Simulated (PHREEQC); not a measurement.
Part of a PHREEQC output (ion-association model, phreeqc.dat) (species under 1e-09 mol/kgw left out):

```
Initial solution 1.

-----------------------------Solution composition------------------------------

	Elements           Molality       Moles

	B                 4.300e-04   4.300e-04
	F                 1.039e-01   1.039e-01
	S(6)              1.100e-01   1.100e-01
	Si                6.200e-03   6.200e-03

----------------------------Description of solution----------------------------

                                       pH  =   0.934      Charge balance
                                       pe  =   4.000
    Specific Conductance (µS/cm,  20°C)  = 41101
                        Density (g/cm³)  =   1.00622
                               Volume (L)  =   1.00676
                        Activity of water  =   0.994
                 Ionic strength (mol/kgw)  =   1.721e-01
                       Mass of water (kg)  =   1.000e+00
                 Total alkalinity (eq/kg)  =  -3.239e-01
                       Temperature (°C)  =  20.00
                  Electrical balance (eq)  =  -1.875e-15
 Percent error, 100*(Cat-|An|)/(Cat+|An|)  =  -0.00
                               Iterations  =  14
                                  Total H  = 1.113103e+02
                                  Total O  = 5.594622e+01

----------------------------Distribution of species----------------------------

                                               Log       Log       Log    mole V
   Species          Molality    Activity  Molality  Activity     Gamma  cm³/mol

   H+              1.447e-01   1.164e-01    -0.840    -0.934    -0.094      0.00
   H2O             5.551e+01   9.945e-01     1.744    -0.002     0.000     18.05
B             4.300e-04
   BF4-            4.278e-04   3.229e-04    -3.369    -3.491    -0.122     (0)
   BF3OH-          2.132e-06   1.609e-06    -5.671    -5.793    -0.122     (0)
   BF2(OH)2-       3.622e-08   2.734e-08    -7.441    -7.563    -0.122     (0)
   H3BO3           3.157e-08   3.285e-08    -7.501    -7.483     0.017     38.83
F             1.039e-01
   HF              6.415e-02   6.674e-02    -1.193    -1.176     0.017     12.26
   SiF6-2          6.200e-03   1.962e-03    -2.208    -2.707    -0.500     43.61
   F-              5.796e-04   4.178e-04    -3.237    -3.379    -0.142     -1.04
   BF4-            4.278e-04   3.229e-04    -3.369    -3.491    -0.122     (0)
   HF2-            1.359e-04   1.026e-04    -3.867    -3.989    -0.122     22.15
   BF3OH-          2.132e-06   1.609e-06    -5.671    -5.793    -0.122     (0)
   BF2(OH)2-       3.622e-08   2.734e-08    -7.441    -7.563    -0.122     (0)
S(6)          1.100e-01
   HSO4-           8.884e-02   6.706e-02    -1.051    -1.174    -0.122     40.24
   SO4-2           2.116e-02   6.591e-03    -1.675    -2.181    -0.506     15.18
Si            6.200e-03
   SiF6-2          6.200e-03   1.962e-03    -2.208    -2.707    -0.500     43.61

------------------------------Saturation indices-------------------------------

  Phase               SI** log IAP   log K(293 K,   1 atm)

  Chalcedony       -5.48     -9.09   -3.61  SiO2
  H2(g)            -9.91    -13.00   -3.09  H2
  H2O(g)           -1.64     -0.00    1.63  H2O
  O2(g)           -65.18    -68.03   -2.85  O2
  Quartz           -5.03     -9.09   -4.06  SiO2
  SiO2(a)          -6.33     -9.09   -2.75  SiO2

**For a gas, SI = log10(fugacity). Fugacity = pressure * phi / 1 atm.
  For ideal gases, phi = 1.
```

Problem. What share of the F does its main species hold, and what mean charge does dissolved F carry?

Solution. HF holds 62 % of the F; over all its species the charge per F is -0.13.

Precipitation was switched off in this run. SiF6-2 is the database's only silicon fluoride. Real BF4- forms and hydrolyses slowly; the run takes it at equilibrium. Rows of some solids may be left out of the saturation table. The pe isn't typed and stays at its default of 4, so the indices of metals, sulfur and redox gases mean little. The printed conductance leaves out ions that have no diffusion coefficient in the database.
